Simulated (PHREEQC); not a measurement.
3.4 g of hydrous ferric oxide (600 m²/g; 0.2 weak and 0.005 strong sites per Fe, Dzombak-Morel constants, diffuse double layer) in 1 kg of water with 0.01 mol/kgw of an inert sodium salt and 1.5e-05 mol CuCl2, 3.7e-05 mol H3BO3 and 4.2e-05 mol CdCl2, at 25 °C; the pH is set by adding NaOH or the inert anion's acid. Oxygen is held at 0.21 atm. CO2 from the air is kept out. Nothing may precipitate in this run.

The series has 13 steps of pH, from 4 to 12.

Equilibrium calculation in PHREEQC: ion-association model, wateq4f.dat.

**Question.** Near which pH is half of the Cu sorbed, and on which side is more sorbed?

**Answer.** Near pH 4.3, with more sorbed at higher pH.

**Question.** Near which pH is half of the Cd sorbed, and on which side is more sorbed?

**Answer.** Near pH 5.7, with more sorbed at higher pH.

Complexes and solids missing from the database can't appear. The database's constant for dissolved Cu(OH)2 is higher than later reviews accept.
